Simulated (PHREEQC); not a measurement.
Part of a PHREEQC output (ion-association model, phreeqc.dat) (species under 1e-09 mol/kgw left out):

```
Initial solution 1.

-----------------------------Solution composition------------------------------

	Elements           Molality       Moles

	Cl                1.108e-01   1.108e-01
	Cu(2)             2.000e-02   2.000e-02
	Na                1.100e-01   1.100e-01
	S(6)              2.000e-02   2.000e-02

----------------------------Description of solution----------------------------

                                       pH  =   3.578      Charge balance
                                       pe  =   4.000
    Specific Conductance (µS/cm,  76°C)  = 30090
                        Density (g/cm³)  =   0.98174
                               Volume (L)  =   1.02843
                        Activity of water  =   0.996
                 Ionic strength (mol/kgw)  =   1.568e-01
                       Mass of water (kg)  =   1.000e+00
                 Total alkalinity (eq/kg)  =  -8.300e-04
                       Temperature (°C)  =  76.00
                  Electrical balance (eq)  =  -1.030e-12
 Percent error, 100*(Cat-|An|)/(Cat+|An|)  =  -0.00
                               Iterations  =   7
                                  Total H  = 1.110133e+02
                                  Total O  = 5.558622e+01

----------------------------Distribution of species----------------------------

                                               Log       Log       Log    mole V
   Species          Molality    Activity  Molality  Activity     Gamma  cm³/mol

   H+              3.343e-04   2.645e-04    -3.476    -3.578    -0.102      0.00
   OH-             1.150e-09   8.094e-10    -8.939    -9.092    -0.153     -3.74
   H2O             5.551e+01   9.958e-01     1.744    -0.002     0.000     18.49
Cl            1.108e-01
   Cl-             1.032e-01   7.334e-02    -0.986    -1.135    -0.148     18.07
   CuCl+           7.049e-03   5.036e-03    -2.152    -2.298    -0.146     -6.26
   CuCl2           3.064e-04   3.176e-04    -3.514    -3.498     0.016     65.16
   CuCl3-          2.503e-07   1.788e-07    -6.602    -6.748    -0.146     (0)
Cu(2)         2.000e-02
   Cu+2            9.507e-03   3.024e-03    -2.022    -2.519    -0.497    -26.89
   CuCl+           7.049e-03   5.036e-03    -2.152    -2.298    -0.146     -6.26
   CuSO4           3.135e-03   3.250e-03    -2.504    -2.488     0.016     16.76
   CuCl2           3.064e-04   3.176e-04    -3.514    -3.498     0.016     65.16
   Cu2(OH)2+2      1.469e-06   4.281e-07    -5.833    -6.368    -0.536     (0)
   CuCl3-          2.503e-07   1.788e-07    -6.602    -6.748    -0.146     (0)
   CuOH+           1.593e-07   1.139e-07    -6.798    -6.944    -0.146     (0)
Na            1.100e-01
   Na+             1.073e-01   7.912e-02    -0.970    -1.102    -0.132      0.47
   NaSO4-          2.748e-03   2.036e-03    -2.561    -2.691    -0.130     13.52
S(6)          2.000e-02
   SO4-2           1.362e-02   3.896e-03    -1.866    -2.409    -0.544     17.51
   CuSO4           3.135e-03   3.250e-03    -2.504    -2.488     0.016     16.76
   NaSO4-          2.748e-03   2.036e-03    -2.561    -2.691    -0.130     13.52
   HSO4-           4.988e-04   3.664e-04    -3.302    -3.436    -0.134     41.86

------------------------------Saturation indices-------------------------------

  Phase               SI** log IAP   log K(349 K,   1 atm)

  H2(g)           -15.36    -18.49   -3.13  H2
  H2O(g)           -0.41     -0.00    0.40  H2O
  Halite           -3.84     -2.24    1.61  NaCl
  O2(g)           -38.24    -41.34   -3.10  O2

**For a gas, SI = log10(fugacity). Fugacity = pressure * phi / 1 atm.
  For ideal gases, phi = 1.
```

Task: What share of the Cl does its main species hold, and what mean charge does dissolved Cl carry?

Result: Cl- holds 93 % of the Cl; over all its species the charge per Cl is -0.87.

No solid was allowed to form. At this temperature some constants are extrapolated from 25 °C, and those without enthalpy data are left unchanged. Rows of some solids may be left out of the saturation table. The pe isn't typed and stays at its default of 4, so the indices of metals, sulfur and redox gases mean little. The printed conductance leaves out ions that have no diffusion coefficient in the database. Solids whose constants lack an enthalpy keep their 25 °C log K in the table.
